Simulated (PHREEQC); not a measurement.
Part of a PHREEQC output (Pitzer model, pitzer.dat) (species under 1e-09 mol/kgw left out):

```
Initial solution 1.

-----------------------------Solution composition------------------------------

	Elements           Molality       Moles

	C(4)              5.040e-03   5.040e-03
	K                 1.164e-02   1.164e-02
	S(6)              9.200e-04   9.200e-04

----------------------------Description of solution----------------------------

                                       pH  =  10.791      Charge balance
                                       pe  =   4.000
    Specific Conductance (µS/cm,  25°C)  = 1564
                        Density (g/cm³)  =   0.99777
                               Volume (L)  =   1.00309
                        Activity of water  =   1.000
                 Ionic strength (mol/kgw)  =   1.661e-02
                       Mass of water (kg)  =   1.000e+00
                 Total alkalinity (eq/kg)  =   9.800e-03
                       Total CO2 (mol/kg)  =   5.040e-03
                       Temperature (°C)  =  25.00
                  Electrical balance (eq)  =   3.382e-11
 Percent error, 100*(Cat-|An|)/(Cat+|An|)  =   0.00
                               Iterations  =  12
                         Gamma iterations  =   3
                      Osmotic coefficient  =   0.92804
                         Density of water  =   0.99704
                                  Total H  = 1.110141e+02
                                  Total O  = 5.552573e+01

----------------------------Distribution of species----------------------------

                                                    MacInnes  MacInnes
                                MacInnes       Log       Log       Log    mole V
   Species          Molality    Activity  Molality  Activity     Gamma  cm³/mol

   OH-             7.088e-04   6.253e-04    -3.150    -3.204    -0.054     -4.00
   H2O             5.551e+01   9.997e-01     1.744    -0.000     0.000     18.07
C(4)          5.040e-03
   CO3-2           4.051e-03   2.456e-03    -2.392    -2.610    -0.217     -3.38
   HCO3-           9.887e-04   8.681e-04    -3.005    -3.061    -0.056     24.86
   CO2             3.080e-08   3.085e-08    -7.511    -7.511     0.001     34.43
K             1.164e-02
   K+              1.164e-02   1.017e-02    -1.934    -1.993    -0.059      9.09
S(6)          9.200e-04
   SO4-2           9.200e-04   5.490e-04    -3.036    -3.260    -0.224     14.87

------------------------------Saturation indices-------------------------------

  Phase               SI** log IAP   log K(298 K,   1 atm)

  Arcanite         -5.37     -7.25   -1.88  K2SO4
  CO2(g)           -6.04     -7.51   -1.47  CO2
  H2O(g)           -1.50     -0.00    1.50  H2O
  Kalicinite       -5.45    -15.39   -9.94  KHCO3
  Misenite        -92.71   -103.51  -10.81  K8H6(SO4)7

**For a gas, SI = log10(fugacity). Fugacity = pressure * phi / 1 atm.
  For ideal gases, phi = 1.
```

### Question
What share of the C does its main species hold, and what mean charge does dissolved C carry?

### Answer
CO3-2 holds 80 % of the C; over all its species the charge per C is -1.80.

Precipitation was switched off in this run. Complexes and solids missing from the database can't appear. Rows of some solids may be left out of the saturation table. The pe isn't typed and stays at its default of 4, so the indices of metals, sulfur and redox gases mean little.
